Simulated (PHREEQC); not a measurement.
Polishing slurry liquid

Dissolve 0.0024 mol/kgw NH3, 0.00018 mol/kgw H4SiO4 and 0.0017 mol/kgw H3BO3 at 25 °C. Closed to the air; pH follows from the charge balance.

All values are PHREEQC results (ion-association model, phreeqc.dat), not measurements.

Problem. Give the saturation index SI = log(IAP/K) of SiO2(a) (SiO2), Quartz (SiO2), before anything precipitates. Which could form?

Solution. SiO2(a) -1.16; Quartz +0.10. Supersaturated: Quartz. (pH 9.36.)

A positive SI says that a solid can form, not how fast.
